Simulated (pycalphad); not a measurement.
Computed with pycalphad from the COST 507 light-alloy database (1999), at 1 atm. No gas phase is included, though pure Mn would boil below 2077 °C. The data set is of 1999 and partly superseded. Kinetics are ignored, which matters at the lower temperatures.

**Si-1.09Mn (wt.%): equilibrium cooling sequence**

```json
[
 {"T (°C)": "1411.2", "phases above": "LIQUID", "phases below": "DIAMOND_A4 + LIQUID"},
 {"T (°C)": "1144.0", "phases above": "DIAMOND_A4 + LIQUID", "phases below": "DIAMOND_A4 + MN11SI19"}
]
```

Changes were sought between steps of 40 K, so a narrower field can be missed.

Database names, with the compositions (at.%) that they take in these runs: MN11SI19: Si 63 Mn 37. DIAMOND_A4 is diamond (Si).
